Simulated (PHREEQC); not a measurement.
Predominance of Cu at 10 °C: total Cu 0.002 mol/kgw, in an inert sodium salt; pH is set by adding NaOH or an inert acid, and the ionic strength runs from 0.018 to 0.45 mol/kgw over the map. No CO2 enters from the air. The second axis is log10 of total C(4) in mol/kgw; Cu is present as Cu(2), under 0.21 atm of O2. Solids allowed: Tenorite, Malachite. Others were left out.  Each point names the form that holds most of the Cu.

Computed with PHREEQC (ion-association model, wateq4f.dat).

```
log total C(4) | pH from 1 to 9 in steps of 0.5
    -1 | AAAAAAAAACCCCCCCC
 -1.42 | AAAAAAAAACCCCCCCB
 -1.83 | AAAAAAAAACCCCCCCB
 -2.25 | AAAAAAAAACCCCCCBB
 -2.67 | AAAAAAAAACCCCCBBB
 -3.08 | AAAAAAAAAACCBBBBB
  -3.5 | AAAAAAAAAABBBBBBB
 -3.92 | AAAAAAAAAABBBBBBB
 -4.33 | AAAAAAAAAABBBBBBB
 -4.75 | AAAAAAAAAABBBBBBB
 -5.17 | AAAAAAAAAABBBBBBB
 -5.58 | AAAAAAAAAABBBBBBB
    -6 | AAAAAAAAAABBBBBBB
```

Key: A = Cu+2, B = Tenorite (solid), C = Malachite (solid).

Phases and species missing from the database can't appear, and slow reactions may keep a real system off this map. At this temperature some constants are extrapolated from 25 °C, and those without enthalpy data are left unchanged.
